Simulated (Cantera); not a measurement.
Cantera run:

```python
import numpy as np
import cantera as ct

gas_names = [...]  # 113 gases of nasa_gas.yaml made of C, F, H, Si
cond_names = """
    C(gr) C6H6(L) C7H8(L) C8H18(L),n-octa Si(cr) Si(L) SiC(b)
""".split()


# ... load() reads the species with a 1 bar reference pressure and builds the phases ...
atoms = {
    'SiF4': {'Si': 1, 'F': 4},
    'H2': {'H': 2},
    'C2H4': {'C': 2, 'H': 4},
}
top_T = {'C(gr)': 4500, 'SiC(b)': 3050}  # K; cautious upper limits of use, not melting points


# ... equilibrate(T, P, feed) seeds the gas with the atoms and calls Mixture.equilibrate('TP', solver="vcs", rtol=1e-11, max_steps=5000) ...
results = []
P = 1000  # Pa
for T in [1175, 1275, 1375, 1475, 1575, 1675, 1775, 1875, 1975, 2075, 2175, 2275, 2375, 2475]:
    for m in [0.071, 0.094, 0.13, 0.17, 0.22, 0.3, 0.4]:
        feed = {'SiF4': 1, 'H2': 13, 'C2H4': m}  # mol
        mix = equilibrate(T, P, feed)
        results.append((T, P, feed, dict(zip(mix.species_names, mix.species_moles))))

for T, P, feed, n in results:
    print(f"{T:7g} {feed['C2H4']:10.4g}  " + (" + ".join(c for c in cond_names if n.get(c, 0) > 1e-12) or "gas only"))
```

Result:

```
   1175      0.071  C(gr) + SiC(b)
   1175      0.094  C(gr) + SiC(b)
   1175       0.13  C(gr) + SiC(b)
   1175       0.17  C(gr) + SiC(b)
   1175       0.22  C(gr) + SiC(b)
   1175        0.3  C(gr) + SiC(b)
   1175        0.4  C(gr) + SiC(b)
   1275      0.071  C(gr) + SiC(b)
   1275      0.094  C(gr) + SiC(b)
   1275       0.13  C(gr) + SiC(b)
   1275       0.17  C(gr) + SiC(b)
   1275       0.22  C(gr) + SiC(b)
   1275        0.3  C(gr) + SiC(b)
   1275        0.4  C(gr) + SiC(b)
   1375      0.071  C(gr) + SiC(b)
   1375      0.094  C(gr) + SiC(b)
   1375       0.13  C(gr) + SiC(b)
   1375       0.17  C(gr) + SiC(b)
   1375       0.22  C(gr) + SiC(b)
   1375        0.3  C(gr) + SiC(b)
   1375        0.4  C(gr) + SiC(b)
   1475      0.071  C(gr) + SiC(b)
   1475      0.094  C(gr) + SiC(b)
   1475       0.13  C(gr) + SiC(b)
   1475       0.17  C(gr) + SiC(b)
   1475       0.22  C(gr) + SiC(b)
   1475        0.3  C(gr) + SiC(b)
   1475        0.4  C(gr) + SiC(b)
   1575      0.071  C(gr) + SiC(b)
   1575      0.094  C(gr) + SiC(b)
   1575       0.13  C(gr) + SiC(b)
   1575       0.17  C(gr) + SiC(b)
   1575       0.22  C(gr) + SiC(b)
   1575        0.3  C(gr) + SiC(b)
   1575        0.4  C(gr) + SiC(b)
   1675      0.071  C(gr) + SiC(b)
   1675      0.094  C(gr) + SiC(b)
   1675       0.13  C(gr) + SiC(b)
   1675       0.17  C(gr) + SiC(b)
   1675       0.22  C(gr) + SiC(b)
   1675        0.3  C(gr) + SiC(b)
   1675        0.4  C(gr) + SiC(b)
   1775      0.071  C(gr) + SiC(b)
   1775      0.094  C(gr) + SiC(b)
   1775       0.13  C(gr) + SiC(b)
   1775       0.17  C(gr) + SiC(b)
   1775       0.22  C(gr) + SiC(b)
   1775        0.3  C(gr) + SiC(b)
   1775        0.4  C(gr) + SiC(b)
   1875      0.071  C(gr)
   1875      0.094  C(gr)
   1875       0.13  C(gr)
   1875       0.17  C(gr)
   1875       0.22  C(gr)
   1875        0.3  C(gr)
   1875        0.4  C(gr)
   1975      0.071  C(gr)
   1975      0.094  C(gr)
   1975       0.13  C(gr)
   1975       0.17  C(gr)
   1975       0.22  C(gr)
   1975        0.3  C(gr)
   1975        0.4  C(gr)
   2075      0.071  C(gr)
   2075      0.094  C(gr)
   2075       0.13  C(gr)
   2075       0.17  C(gr)
   2075       0.22  C(gr)
   2075        0.3  C(gr)
   2075        0.4  C(gr)
   2175      0.071  C(gr)
   2175      0.094  C(gr)
   2175       0.13  C(gr)
   2175       0.17  C(gr)
   2175       0.22  C(gr)
   2175        0.3  C(gr)
   2175        0.4  C(gr)
   2275      0.071  C(gr)
   2275      0.094  C(gr)
   2275       0.13  C(gr)
   2275       0.17  C(gr)
   2275       0.22  C(gr)
   2275        0.3  C(gr)
   2275        0.4  C(gr)
   2375      0.071  gas only
   2375      0.094  gas only
   2375       0.13  C(gr)
   2375       0.17  C(gr)
   2375       0.22  C(gr)
   2375        0.3  C(gr)
   2375        0.4  C(gr)
   2475      0.071  gas only
   2475      0.094  gas only
   2475       0.13  gas only
   2475       0.17  C(gr)
   2475       0.22  C(gr)
   2475        0.3  C(gr)
   2475        0.4  C(gr)
```

These are equilibrium values from Cantera (NASA tables, ideal gas, pure condensed phases), not measurements of a reactor. The tables' values for SiF2, SiF3 are old estimates.
